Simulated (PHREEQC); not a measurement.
Consider water at 10 °C with 3.8 mmol/kgw HF, 0.063 mmol/kgw NH4F and 15 mmol/kgw H3PO4. It is in equilibrium with CO2 at log p = -1 (atm). Otherwise closed; pH follows from the charge balance.

Model: ion-association model, phreeqc.dat, run in PHREEQC.

Precipitation was switched off in this run.

### Question
Predict the pH, ionic strength, specific conductance.

### Answer
pH 2.11; ionic strength 0.00849 mol/kgw; specific conductance 2060 µS/cm.

### Question
In which forms is P present?

### Answer
H2PO4- 54 %, H3PO4 46 % of the P.

Species that the database lacks are ignored. At this temperature some constants are extrapolated from 25 °C, and those without enthalpy data are left unchanged.
